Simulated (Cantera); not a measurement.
An isothermal, constant-pressure homogeneous reactor starts with C2H6 : O2 : N2 = 0.005 : 0.027 : 1 (molar parts), at 925 K and 1.01 bar. Integrator tolerance rtol = 1e-08.

Cantera simulation using GRI-Mech 3.0 (53 species, 325 reactions); the numbers are that mechanism's predictions, not measurements. Below about 1000 K GRI-Mech 3.0 lacks low-temperature oxidation paths. The temperature is held fixed by assumption; the heat of reaction is taken as removed at once.

Problem. What does this change do: 0.081 parts H2 added?

Solution. 
```json
[
 {"quantity": "x(C2H6) at 10.0 s", "before": "0.00436 (gas-phase equilibrium <1e-12)", "after": "0.000118 (gas-phase equilibrium <1e-12)"},
 {"quantity": "x(O2) at 10.0 s", "before": "0.0259 (gas-phase equilibrium 0.00918)", "after": "0.000564 (gas-phase equilibrium <1e-12)"},
 {"quantity": "x(CH2CO) at 10.0 s", "before": "1.77e-6 (gas-phase equilibrium <1e-12)", "after": "3.76e-6 (gas-phase equilibrium <1e-12)"},
 {"quantity": "x(NO2) at 10.0 s", "before": "<1e-12 (gas-phase equilibrium 5.94e-8)", "after": "<1e-12 (gas-phase equilibrium <1e-12)"},
 {"quantity": "x(CH3) at 10.0 s", "before": "4.52e-10 (gas-phase equilibrium <1e-12)", "after": "4.94e-8 (gas-phase equilibrium <1e-12)"},
 {"quantity": "x(H2O) at 10.0 s", "before": "0.000462 (gas-phase equilibrium 0.0145)", "after": "0.0396 (gas-phase equilibrium 0.0346)"}
]
```
Below about 950 K walls govern HO2 and H2O2 in real vessels.

Problem. What does this change do: C2H6 0.005 to 0.00067 parts?

Solution. 
```json
[
 {"quantity": "x(C2H6) at 10.0 s", "before": "0.00436 (gas-phase equilibrium <1e-12)", "after": "0.000609 (gas-phase equilibrium <1e-12)"},
 {"quantity": "x(O2) at 10.0 s", "before": "0.0259 (gas-phase equilibrium 0.00918)", "after": "0.0262 (gas-phase equilibrium 0.0240)"},
 {"quantity": "x(CH2CO) at 10.0 s", "before": "1.77e-6 (gas-phase equilibrium <1e-12)", "after": "1.11e-7 (gas-phase equilibrium <1e-12)"},
 {"quantity": "x(NO2) at 10.0 s", "before": "<1e-12 (gas-phase equilibrium 5.94e-8)", "after": "<1e-12 (gas-phase equilibrium 1.56e-7)"},
 {"quantity": "x(CH3) at 10.0 s", "before": "4.52e-10 (gas-phase equilibrium <1e-12)", "after": "1.55e-10 (gas-phase equilibrium <1e-12)"},
 {"quantity": "x(H2O) at 10.0 s", "before": "0.000462 (gas-phase equilibrium 0.0145)", "after": "4.21e-5 (gas-phase equilibrium 0.00196)"}
]
```
